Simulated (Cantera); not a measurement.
A perfectly stirred reactor is fed with 4.42 % C2H4, 20.1 % O2, 75.5 % N2, equivalence ratio 0.66, at 101000 Pa; it is adiabatic with a 675 K inlet, and is followed from long to short residence time, starting on the burning branch (τ in s: 0.13, 0.062, 0.03, 0.015, 0.0072, 0.0035, 0.0017, 0.00083, 0.0004, 0.0002, 9.6e-05).

Detailed kinetics in Cantera: GRI-Mech 3.0 (53 species, 325 reactions). GRI-Mech 3.0 was tuned for natural gas; its chemistry of ethylene as a main component is partial and can be far from experiment.

One state of this run: T (K) = 1871; x C2H4 = 0.000123; x O2 = 0.0766; x O = 0.00902; x H = 0.00611; x NO = 3.16e-5. x: mole fraction; the columns are a selection and need not sum to one.

### Question
Which value of τ (s) does it belong to?
A) 0.00083
B) 0.00020
C) 0.0072
D) 0.030

### Answer
B, 0.00020
